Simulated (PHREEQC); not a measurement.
Consider water at 25 °C with 0.018 mol H2SO4, 6.5e-06 mol H4SiO4 and 7.9e-05 mol H3BO3 per kg of water. Closed to the air; pH follows from the charge balance.

Computed with PHREEQC (ion-association model, phreeqc.dat).

**Question.** Give the saturation index SI = log(IAP/K) of SiO2(a) (SiO2), Chalcedony (SiO2), Quartz (SiO2), before anything precipitates. Which could form?

**Answer.** SiO2(a) -2.47; Chalcedony -1.63; Quartz -1.20. All of them are undersaturated. (pH 1.65.)
